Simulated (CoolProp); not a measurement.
The fluid at 298.15 K and 0.245 MPa is compressed adiabatically to 1.07 MPa with isentropic efficiency 0.8. The same conditions are run with several fluids, on thermodynamics alone (safety and materials aside).

The numbers come from the reference Helmholtz-energy equation of state of each fluid (sulfur dioxide: Gao 2016; ethane: Bücker 2006; nitrogen: Span 2000; R1234yf: Lemmon 2022; R115: Lemmon 2016) in CoolProp.

Task: Rank sulfur dioxide, ethane, nitrogen, R1234yf, R115 by work (kJ/kg), highest first.

Result: nitrogen (203), ethane (166), sulfur dioxide (79.1), R1234yf (38.6), R115 (28.7)

| fluid | final temperature (K) | final density (kg/m³) |
|---|---|---|
| sulfur dioxide | 424.2 | 20.5 |
| ethane | 388.1 | 10.3 |
| nitrogen | 492.4 | 7.29 |
| R1234yf | 349.1 | 49.4 |
| R115 | 344.9 | 66.7 |
